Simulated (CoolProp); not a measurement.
A single-stage vapour-compression cycle with R1123: evaporating at 226.15 K (dew point), condensing at 274.15 K (bubble point), superheat 0 K, subcooling 2 K, compressor efficiency 0.65, no pressure losses. Each further row changes one setting.

Computed with CoolProp (reference Helmholtz-energy equation of state, Akasaka 2020).

```json
[
 {"case": "as stated", "cooling COP": "…", "pressure ratio": "5.58", "discharge temperature (K)": "314.5", "refrigerating effect (kJ/kg)": "151", "volumetric capacity (kJ/m³)": "1410"},
 {"case": "evaporating temperature 231.15 K", "cooling COP": "2.84", "pressure ratio": "4.49", "discharge temperature (K)": "…", "refrigerating effect (kJ/kg)": "154", "volumetric capacity (kJ/m³)": "1750"},
 {"case": "condensing temperature 269.15 K", "cooling COP": "…", "pressure ratio": "4.81", "discharge temperature (K)": "306.6", "refrigerating effect (kJ/kg)": "159", "volumetric capacity (kJ/m³)": "1470"},
 {"case": "subcooling 7 K", "cooling COP": "…", "pressure ratio": "5.58", "discharge temperature (K)": "314.5", "refrigerating effect (kJ/kg)": "159", "volumetric capacity (kJ/m³)": "1470"},
 {"case": "superheat 10 K", "cooling COP": "2.42", "pressure ratio": "5.58", "discharge temperature (K)": "325.8", "refrigerating effect (kJ/kg)": "159", "volumetric capacity (kJ/m³)": "…"},
 {"case": "compressor efficiency 0.55", "cooling COP": "2.05", "pressure ratio": "5.58", "discharge temperature (K)": "326.2", "refrigerating effect (kJ/kg)": "151", "volumetric capacity (kJ/m³)": "1410"}
]
```

Task: Fill in the missing entries.

Result: 
- as stated, cooling COP: 2.43
- evaporating temperature 231.15 K, discharge temperature (K): 309.0
- condensing temperature 269.15 K, cooling COP: 2.80
- subcooling 7 K, cooling COP: 2.54
- superheat 10 K, volumetric capacity (kJ/m³): 1400
